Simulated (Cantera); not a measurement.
A closed system holds: 1 mol SiC, 0.38 mol N₂O, 4.8 mol H₂, 0.21 mol O₂.

Cantera equilibrium calculation (NASA polynomials, part measured and part estimated; ideal gas, pure solids and liquids). Candidate condensed phases: C, C₆H₆, C₇H₈, C₈H₁₈, H₂O, Si, SiC, SiO₂, Si₂N₂O, Si₃N₄; 151 gas species. Mutual solubility and eutectic melting of coexisting phases are not modelled. The tables hold silica as quartz up to 1696 K and as liquid above; real silica turns to tridymite and cristobalite and melts near 1996 K. Kinetics and transport are ignored.

Stable condensed phases, one row left out:

```
T in °C \ P in Pa
            0.10    0.50     2.5      13      63     320    1600    7900   40000  200000 1000000
   1427        A       A       A       A       A       A       B       B       B       C       D
   1227        A       A       A       A       B       B       B       C       D       D       D
   1127        A       A       A       B       B       B       C       D       D       D       D
   1027        A       B       B       B       C       C       D       D       D       D       D
    927        B       B       B       C       C       D       D       D       D       D       D
    827        B       C       C       D       D       D       D       D       D       D       D
    727        C       D       D       D       D       D       D       D       D       D       E
    627        D       D       D       D       D       D       D       D       D       E       E
```

A: SiC; B: SiC + Si₂N₂O; C: C + SiC + Si₂N₂O; D: C + SiC + SiO₂ + Si₂N₂O; E: SiC + SiO₂ + Si₂N₂O.

Q: Give the row for 1327 °C.

A: 0.10: SiC; 0.50: SiC; 2.5: SiC; 13: SiC; 63: SiC; 320: SiC + Si₂N₂O; 1600: SiC + Si₂N₂O; 7900: SiC + Si₂N₂O; 40000: C + SiC + Si₂N₂O; 200000: C + SiC + SiO₂ + Si₂N₂O; 1000000: C + SiC + SiO₂ + Si₂N₂O.
